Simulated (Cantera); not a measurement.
An isothermal, constant-pressure homogeneous reactor starts with C2H6 : O2 : N2 = 0.0059 : 0.014 : 1 (molar parts), equivalence ratio 1.5, at 1223 K and 101000 Pa.

Computed with Cantera and GRI-Mech 3.0 (53 species, 325 reactions).

One state of this run: x C2H6 = 2.71e-8; x O2 = 5.74e-6; x C2H = <1e-12; x H2O = 0.0127; x HCN = 1.59e-7; x H2O2 = 3.22e-12. x: mole fraction; the columns are a selection and need not sum to one.

Question: Which value of t (s) does it belong to?
(A) 0.000215
(B) 1.67
(C) 5.99e-6
(D) 1.00e-6

Answer: B, 1.67
